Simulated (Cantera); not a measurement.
A closed system holds: 1 mol CH3SiH3, 0.011 mol C3H8, a varied amount of H2, at 2.60 mbar.

Equilibrium computed with Cantera from the NASA thermochemical tables; the gas is ideal and each condensed phase is pure. Candidate condensed phases: C, C6H6, C7H8, C8H18, Si, SiC; 87 gas species. The feed counts by its element totals alone. Kinetics and transport are ignored.

**Question.** What condenses at these points (T in K, n(H2) in mol): (1850, 150); (1850, 1.2); (2150, 150); (1650, 1.2); (2250, 30); (2350, 150); (2050, 2.7)?

**Answer.** 
| T (K) | n(H2) in mol | condensed phases | Si condensed (%) |
|---|---|---|---|
| 1850 | 150 | SiC | 98.4 |
| 1850 | 1.2 | C + SiC | 100.0 |
| 2150 | 150 | C | 0.0 |
| 1650 | 1.2 | C + SiC | 100.0 |
| 2250 | 30 | C | 0.0 |
| 2350 | 150 | gas only | 0.0 |
| 2050 | 2.7 | C + SiC | 98.7 |
